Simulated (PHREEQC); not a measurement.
Model water analysis in mmol/kgw, 53 °C, pH 7.14, pe 10.2:

| constituent | mmol/kgw |
|---|---|
| Na | 69.5 |
| K | 0.00199 |
| Ca | 3.46 |
| Mg | 12.5 |
| Cl | 59.2 |
| S(6) | 21.9 |
| Alkalinity (meq/kgw) | 0.422 |
| O(0) (counted as O atoms) | 0.336 |
| B | 0.0735 |
| Sr | 0.0265 |
| Li | 0.0214 |
| Br | 2.48 |

Valence states are taken as typed.

All values are PHREEQC results (ion-association model, wateq4f.dat), not measurements.

Each row changes one thing in this solution. Precipitation was switched off in this run.

| case | ionic strength (mol/kgw) | SO4-2 (mol/kgw) | Mg+2 (mol/kgw) | MgSO4 (mol/kgw) | Ca+2 (mol/kgw) | NaSO4- (mol/kgw) | SI of Celestite (SrSO4) | SI of Gypsum (CaSO4:2H2O) |
|---|---|---|---|---|---|---|---|---|
| as made | 0.112 | 0.0136 | 0.00704 | 0.00544 | 0.00245 | 0.00184 | -0.75 | -0.76 |
| pH from 7.14 to 6.84 at the same alkalinity | 0.112 | 0.0136 | 0.00704 | 0.00544 | 0.00245 | 0.00184 | -0.75 | -0.76 |
| pH from 7.14 to 6.64 at the same alkalinity | 0.112 | 0.0136 | 0.00704 | 0.00544 | 0.00245 | 0.00184 | -0.75 | -0.76 |
| O(0) from 0.336 to 0.168 mmol/kgw | 0.112 | 0.0136 | 0.00704 | 0.00544 | 0.00245 | 0.00184 | -0.75 | -0.76 |

Complexes and solids missing from the database can't appear. Away from 25 °C the constants follow the database's enthalpies or fits; those with neither stay at their 25 °C values.
